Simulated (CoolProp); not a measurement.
The fluid at 252.35 K and 5.45 MPa is throttled through a valve to 1.16 MPa with no heat exchange. The same conditions are run with several fluids, on thermodynamics alone (safety and materials aside).

Values from CoolProp's reference Helmholtz-energy equation of state of each fluid (chloromethane (R40): Thol 2014; R11: Jacobsen 1992; CH2F2 (R32): Tillner-Roth 1997; n-perfluoropentane: Gao 2022; isopentane: Lemmon 2006).

| fluid | temperature change (K) | final density (kg/m³) |
|---|---|---|
| chloromethane (R40) | +1.5 | 997 |
| R11 | +2.1 | 1580 |
| CH2F2 (R32) | +0.7 | 1120 |
| n-perfluoropentane | +1.5 | 1750 |
| isopentane | +2.1 | 659 |
